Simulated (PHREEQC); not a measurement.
# Copper plating or etch bath (model solution)

A solution holds 0.0035 mol/kgw CuSO4 and 0.78 mol/kgw KCl, at 65 °C. It is in equilibrium with CO2 at log p = -1 (atm). Otherwise closed; pH follows from the charge balance.

The numbers come from PHREEQC with the ion-association model, wateq4f.dat.

Give the saturation index SI = log(IAP/K) of Malachite (Cu2(OH)2CO3), Chalcanthite (CuSO4:5H2O), Cu(OH)2 (Cu(OH)2), Tenorite (CuO), Atacamite (Cu2(OH)3Cl), before anything precipitates. Which could form?

Malachite -1.93; Chalcanthite -4.93; Cu(OH)2 -2.01; Tenorite -0.98; Atacamite +0.04. Supersaturated: Atacamite. (pH 4.53.)

Caution: at this ionic strength the ion-association model is outside its range; a Pitzer model would be the better tool where its parameters exist. Constants without temperature data keep their 25 °C values here.
